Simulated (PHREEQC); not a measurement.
0.048 g of hydrous ferric oxide (600 m²/g; 0.2 weak and 0.005 strong sites per Fe, Dzombak-Morel constants, diffuse double layer) in 1 kg of water with 0.05 mol/kgw of an inert sodium salt and 0.037 mmol/kgw NaAsO2, at 25 °C; the pH is set by adding NaOH or the inert anion's acid. The system is closed to oxygen. No CO2 enters from the air. Precipitation was switched off in this run.

The numbers come from PHREEQC with the ion-association model, wateq4f.dat.

Task: Predict As sorbed (%), surface charge σ (C/m²) at pH = 4, 4.5, 7.5, 8, 9.5.

Result: 
```tsv
pH	As sorbed (%)	surface charge σ (C/m²)
4	75.0	0.237
4.5	84.1	0.195
7.5	93.4	0.016
8	93.1	0.003
9.5	79.8	-0.043
```

Complexes and solids missing from the database can't appear.
